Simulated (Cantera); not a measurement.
Predominance diagram of Ti at 977 °C against the partial pressures of O2 and CO (log10, bar). Source: NASA polynomial tables (part measured, part estimated), evaluated in Cantera. Candidates: Ti(β), TiC(s), TiO(s), TiO2(rutile), Ti2O3(s), Ti3O5(s), Ti4O7(s). Only these pure phases compete in this equilibrium. TiC, TiO: taken at fixed stoichiometry. Not in the tables: Magnéli phases beyond Ti4O7, TiC-TiO solid solutions.

```
log p(CO) \ log p(O2)
        columns: -32, -30.4, -28.8, -27.2, -25.6, -24, -22.4, -20.8, -19.2, -17.6, -16, -14.4, -12.8, -11.2, -9.6, -8, -6.4, -4.8, -3.2, -1.6, 0
      1  A A A A A A A A A A B A A A A A A A A A A
   -0.6  A A A A A A A A B B B B B A A A A A A A A
   -2.3  A A A A A A C D B B B B B B B B A A A A A
   -3.9  A A A A E F C D B B B B B B B B B B A A A
   -5.5  A A E E F F C D B B B B B B B B B B B B A
   -7.2  E E E E F F C D B B B B B B B B B B B B B
   -8.8  E E E F F F C D B B B B B B B B B B B B B
  -10.5  E E G F F F C D B B B B B B B B B B B B B
  -12.1  E G G F F F C D B B B B B B B B B B B B B
  -13.7  G G G F F F C D B B B B B B B B B B B B B
  -15.4  G G G F F F C D B B B B B B B B B B B B B
    -17  G G G F F F C D B B B B B B B B B B B B B
```

A: out of reach (another gas would pass 10 bar, or a non-metal would condense); B: TiO2(rutile); C: Ti3O5(s); D: Ti4O7(s); E: TiC(s); F: Ti2O3(s); G: TiO(s).
